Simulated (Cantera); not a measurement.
Feed: 1 mol CCl4, 0.55 mol F2, 0.038 mol Si, at 0.840 bar.

These are equilibrium values from Cantera (NASA tables, ideal gas, pure condensed phases), not measurements of a reactor. Candidate condensed phases: C, Si, SiC; 41 gas species. Gases not in the tables: C2F6 and larger saturated fluorocarbons, chlorinated aromatics. Equilibrium is a limit: real reactors are often held back by kinetics, nucleation or transport. All values below are at 1275 K.

Base state: Cl2 0.859, CF4 0.0856, CClF3 0.0215, SiF4 0.0168, Cl 0.01000, CCl2F2 0.00521, CCl3F 0.00105, CCl4 0.000429 (mole fractions); condensed: C(graphite).

Q: What changes in the equilibrium state with this change: F2 from 0.55 to 0.079 mol?

A: 
```csv
species,before,after
Cl2,0.859,0.969
SiF4,0.0168,0.0186
Cl,0.01000,0.0106
CF4,0.0856,0.000268
CClF3,0.0215,0.000301
CCl2F2,0.00521,0.000328
CCl3F,0.00105,0.000298
CCl4,0.000429,0.000545
"C(graphite), mol",0.742,0.996
```
Gases not in the tables: chlorinated aromatics.

Q: What changes in the equilibrium state with this change: F2 from 0.55 to 3 mol?

A: 
| species | before | after |
|---|---|---|
| ClF | 2.86e-6 | 0.460 |
| Cl2 | 0.859 | 0.269 |
| CF4 | 0.0856 | 0.251 |
| CClF3 | 0.0215 | 1.23e-7 |
| SiF4 | 0.0168 | 0.00955 |
| CCl2F2 | 0.00521 | <1e-9 |
| CCl3F | 0.00105 | <1e-9 |
| CCl4 | 0.000429 | <1e-9 |
| C(graphite), mol | 0.742 | 0 |
Gases not in the tables: C2F6 and larger saturated fluorocarbons.
